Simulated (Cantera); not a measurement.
Cantera with NASA thermochemical tables; ideal gases at 1 bar, condensed phases pure. Values are per mole of reaction as written; species without (g) are pure solids or liquids, kept so even where they would boil at 1 bar.

Li2O + H2O(g) ⇌ 2 LiOH

```tsv
T (K)	ΔH° (kJ)	ΔS° (J/K)	ΔG° (kJ)	log10 K	condensed phases
300	-129.3	-140.8	-87.1	15.16	Li2O(s), LiOH(s)
748	___	___	___	___	Li2O(s), LiOH(l)
848	___	___	___	___	Li2O(s), LiOH(l)
948	___	___	___	___	Li2O(s), LiOH(l)
1048	-62.3	-47.7	-12.4	0.62	Li2O(s), LiOH(l)
1148	___	___	___	___	Li2O(s), LiOH(l)
1248	-54.2	-40.5	-3.6	0.15	Li2O(s), LiOH(l)
1348	-50.6	-37.8	0.3	-0.01	Li2O(s), LiOH(l)
1448	-47.3	-35.4	4.0	-0.14	Li2O(s), LiOH(l)
1548	-44.2	-33.4	7.4	-0.25	Li2O(s), LiOH(l)
```

**Question.** Complete the blanks.

**Answer.** 
- 748, ΔH° (kJ): -77.3
- 748, ΔS° (J/K): -65.0
- 748, ΔG° (kJ): -28.6
- 748, log10 K: 2.00
- 848, ΔH° (kJ): -71.8
- 848, ΔS° (J/K): -58.1
- 848, ΔG° (kJ): -22.5
- 848, log10 K: 1.38
- 948, ΔH° (kJ): -66.7
- 948, ΔS° (J/K): -52.4
- 948, ΔG° (kJ): -16.9
- 948, log10 K: 0.93
- 1148, ΔH° (kJ): -58.1
- 1148, ΔS° (J/K): -43.8
- 1148, ΔG° (kJ): -7.8
- 1148, log10 K: 0.35
